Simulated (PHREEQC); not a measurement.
Predominance of As at 25 °C: total As 0.0001 mol/kgw, Br 0.0008, in an inert sodium salt; pH is set by adding NaOH or an inert acid, and the ionic strength runs from 0.10 to 0.25 mol/kgw over the map. No CO2 enters from the air. The second axis is pe, inside the stability field of water, with full redox equilibrium. The run lets Arsenolite, As_native precipitate or redissolve, and no other solid.  Each point names the form that holds most of the As.

Equilibrium calculation in PHREEQC: ion-association model, wateq4f.dat.

### Question
At pe = -7, how does the predominant form change with pH (grid from 8 to 13, step 1)?

### Answer
As_native (solid) at pH 8 to 9; H2AsO3- at pH 10 to 11; AsO4-3 at pH 12 to 13.

### Question
At pe = 3, how does the predominant form change with pH (grid from 1 to 13, step 1)?

### Answer
H3AsO3 (aq) at pH 1 to 5; H2AsO4- at pH 6; HAsO4-2 at pH 7 to 11; AsO4-3 at pH 12 to 13.

Phases and species missing from the database can't appear, and slow reactions may keep a real system off this map.  Bromine and chlorine redox is not in the database.
